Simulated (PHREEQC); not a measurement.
Solution A (0.024 mol/kgw KH2PO4) is mixed with solution B (0.43 mmol/kgw H2S, 0.71 mmol/kgw NaHCO3 and 0.062 mmol/kgw CdCl2) at 20 °C; shares are by mass of water, 1 kg in all. No oxygen is let in. No CO2 enters from the air. Only these solids could form: Cd(OH)2, Otavite, Cd3(PO4)2, CdOHCl, Greenockite, Halite, Nahcolite, Natron.

The series has 11 steps of share of solution B, from 0 to 1.

Computed with PHREEQC (ion-association model, wateq4f.dat).

Which solids form, in which order, and at which step of the series does each first stand?

Greenockite from share of solution B = 0.1 (pH 4.77).

The polysulfide entries of wateq4f.dat were taken out for this run. H3PO4, which wateq4f.dat lacks, is added to it with the constant of phreeqc.dat. The database has no phosphate complexes of Cd.
